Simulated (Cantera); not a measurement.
**Ignition delay**

Mixture: 5.49 % C₂H₄, 19.8 % O₂, 74.7 % N₂, equivalence ratio 0.83, at 750 Torr, adiabatic and at constant volume. Ignition delay is the time to a rise of 400 K.

Model: GRI-Mech 3.0 (53 species, 325 reactions), integrated in Cantera. GRI-Mech 3.0 was tuned for natural gas; its chemistry of ethylene as a main component is partial and can be far from experiment. Where the delays flatten at high temperature, the 400 K rule measures the pace of heat release, not the induction time.

| T0 (K) | delay (ms) |
|---|---|
| 1300 | 0.104 |
| 1375 | 0.0605 |
| 1450 | 0.0404 |
| 1525 | 0.0291 |
| 1600 | 0.0219 |
| 1675 | 0.0171 |
| 1750 | 0.0137 |
| 1825 | 0.0112 |

* **apparent activation energy between 1675 and 1825 K**: 72 kJ/mol
